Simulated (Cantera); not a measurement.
An adiabatic, constant-volume homogeneous reactor starts with C₂H₄ : O₂ : N₂ : H₂ = 1 : 6.67 : 25.1 : 2.4 (molar parts), equivalence ratio 0.63, at 1450 K and 7500 Torr.

Model: GRI-Mech 3.0 (53 species, 325 reactions), integrated in Cantera. GRI-Mech 3.0 was tuned for natural gas; its chemistry of ethylene as a main component is partial and can be far from experiment.

Question: Predict: time of steepest temperature rise; temperature at 0.300 s; equilibrium temperature; x(O₂) at 0.300 s; x(NO) at 0.300 s; x(NO₂) at 0.300 s; x(N₂O) at 0.300 s.

Answer: 
```json
{
 "time_of_steepest_temperature_rise": "3.52 µs",
 "temperature at 0.300 s": "2917 K",
 "equilibrium_temperature": "2917 K",
 "x(O₂) at 0.300 s": "0.0614 (gas-phase equilibrium 0.0614)",
 "x(NO) at 0.300 s": "0.0223 (gas-phase equilibrium 0.0223)",
 "x(NO₂) at 0.300 s": "3.28e-5 (gas-phase equilibrium 3.28e-5)",
 "x(N₂O) at 0.300 s": "5.31e-6 (gas-phase equilibrium 5.31e-6)"
}
```
